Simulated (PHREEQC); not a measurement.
Synthetic water in mg/kgw, 80 °C, pH 5.7, pe 9.7: Na 0.0592; K 8.13e-05; Ca 0.00397; Mg 0.0106; Cl 0.0373; S(6) as SO4 0.0333; Alkalinity as HCO3 0.117; N(5) as NO3 0.00201; Pb 0.00116; Zn 0.00476; Ba 5.68e-05.

Valence states are taken as typed.

Equilibrium calculation in PHREEQC: ion-association model, wateq4f.dat.

Give the saturation index SI = log(IAP/K) of Cerrusite (PbCO3), Zincite(c) (ZnO), Pb(OH)2 (Pb(OH)2), before anything precipitates. Which could form?

Cerrusite -5.54; Zincite(c) -4.40; Pb(OH)2 -3.42. All of them are undersaturated. (pH 5.70.)

Constants without temperature data keep their 25 °C values here.
